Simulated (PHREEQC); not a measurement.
Part of a PHREEQC output (ion-association model, wateq4f.dat) (species under 1e-09 mol/kgw left out):

```
Initial solution 1.

-----------------------------Solution composition------------------------------

	Elements           Molality       Moles

	F                 4.050e-03   4.050e-03
	N(-3)             7.500e-04   7.500e-04
	P                 3.400e-05   3.400e-05
	Si                1.100e-05   1.100e-05

----------------------------Description of solution----------------------------

                                       pH  =   3.025      Charge balance
                                       pe  =   4.000
                        Activity of water  =   1.000
                 Ionic strength (mol/kgw)  =   1.748e-03
                       Mass of water (kg)  =   1.000e+00
                 Total alkalinity (eq/kg)  =  -3.334e-03
                       Temperature (°C)  =  25.00
                  Electrical balance (eq)  =  -3.522e-17
 Percent error, 100*(Cat-|An|)/(Cat+|An|)  =  -0.00
                               Iterations  =  12
                                  Total H  = 1.110188e+02
                                  Total O  = 5.550635e+01

----------------------------Distribution of species----------------------------

                                               Log       Log       Log    mole V
   Species          Molality    Activity  Molality  Activity     Gamma  cm³/mol

   H+              9.872e-04   9.449e-04    -3.006    -3.025    -0.019      0.00
   H2O             5.551e+01   9.999e-01     1.744    -0.000     0.000     18.07
F             4.050e-03
   HF              2.260e-03   2.260e-03    -2.646    -2.646     0.000     (0)
   F-              1.672e-03   1.595e-03    -2.777    -2.797    -0.020     (0)
   HF2-            1.450e-05   1.383e-05    -4.839    -4.859    -0.020     (0)
   H2F2            1.331e-05   1.332e-05    -4.876    -4.876     0.000     (0)
   SiF6-2          1.056e-05   8.786e-06    -4.976    -5.056    -0.080     (0)
N(-3)         7.500e-04
   NH4+            7.500e-04   7.159e-04    -3.125    -3.145    -0.020     (0)
P             3.400e-05
   H2PO4-          3.001e-05   2.867e-05    -4.523    -4.543    -0.020     (0)
   H3PO4           3.987e-06   3.989e-06    -5.399    -5.399     0.000     (0)
   HPO4-2          2.264e-09   1.884e-09    -8.645    -8.725    -0.080     (0)
Si            1.100e-05
   SiF6-2          1.056e-05   8.786e-06    -4.976    -5.056    -0.080     (0)
   H4SiO4          4.418e-07   4.419e-07    -6.355    -6.355     0.000     (0)

------------------------------Saturation indices-------------------------------

  Phase               SI** log IAP   log K(298 K,   1 atm)

  Chalcedony       -2.80     -6.35   -3.55  SiO2
  Cristobalite     -2.77     -6.35   -3.59  SiO2
  H2(g)           -14.05    -17.20   -3.15  H2
  H2O(g)           -1.51     -0.00    1.51  H2O
  NH3(g)          -11.13     -9.36    1.77  NH3
  O2(g)           -55.09    -57.98   -2.89  O2
  Quartz           -2.37     -6.35   -3.98  SiO2
  Silicagel        -3.34     -6.35   -3.02  SiO2
  SiO2(a)          -3.64     -6.35   -2.71  SiO2

**For a gas, SI = log10(fugacity). Fugacity = pressure * phi / 1 atm.
  For ideal gases, phi = 1.
```

**Question.** What share of the F does its main species hold, and what mean charge does dissolved F carry?

**Answer.** HF holds 56 % of the F; over all its species the charge per F is -0.42.

Precipitation was switched off in this run. H3PO4, which wateq4f.dat lacks, is added to it with the constant of phreeqc.dat. SiF6-2 is the database's only silicon fluoride. Rows of some solids may be left out of the saturation table. The pe isn't typed and stays at its default of 4, so the indices of metals, sulfur and redox gases mean little.
